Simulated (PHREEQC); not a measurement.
0.01 mol of Celestite (SrSO4) is brought to equilibrium with 1 kg of water holding 1 mmol/kgw NaCl, at 25 °C, the pH being set by adding NaOH or HCl. Oxygen is held at 0.21 atm. CO2 from the air is kept out. The run lets Celestite precipitate or redissolve, and no other solid.

Model: ion-association model, phreeqc.dat, run in PHREEQC.

Predict dissolved Sr (mol/kgw), dissolved S (mol/kgw) at pH = 7, 12.


```tsv
pH	dissolved Sr (mol/kgw)	dissolved S (mol/kgw)
7	0.000646	0.000646
12	0.000831	0.000831
```

Complexes and solids missing from the database can't appear.
